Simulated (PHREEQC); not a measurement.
**Spent oxide etchant: speciation**

Solution (25 °C): 0.0051 mol HF, 0.002 mol H2SiF6 and 0.00017 mol H3BO3 per kg of water. Closed to the air; pH follows from the charge balance.

Computed with PHREEQC (ion-association model, phreeqc.dat).

Problem. Give the saturation index SI = log(IAP/K) of SiO2(a) (SiO2), Quartz (SiO2), Chalcedony (SiO2), before anything precipitates. Which could form?

Solution. SiO2(a) -1.69; Quartz -0.42; Chalcedony -0.85. All of them are undersaturated. (pH 2.36.)

SiF6-2 is the database's only silicon fluoride. Real BF4- forms and hydrolyses slowly; the run takes it at equilibrium.
